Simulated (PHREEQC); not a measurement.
Predominance of As at 40 °C: total As 8e-06 mol/kgw, in an inert sodium salt; pH is set by adding NaOH or an inert acid, and the ionic strength runs from 0.010 to 0.46 mol/kgw over the map. No CO2 enters from the air. The second axis is pe, inside the stability field of water, with full redox equilibrium. Solids allowed: Arsenolite, As_native. Others were left out.  Each point names the form that holds most of the As.

The numbers come from PHREEQC with the ion-association model, wateq4f.dat.

Question: Which form predominates at each of these points? (1) pH 4, pe 14 (Eh 0.87 V); (2) pH 13, pe 0.5 (Eh 0.03 V); (3) pH 9, pe 0.5 (Eh 0.03 V); (4) pH 10, pe 3.5 (Eh 0.22 V).

Answer: (1) H2AsO4-; (2) AsO4-3; (3) HAsO4-2; (4) HAsO4-2.

Phases and species missing from the database can't appear, and slow reactions may keep a real system off this map. Constants without temperature data keep their 25 °C values here.
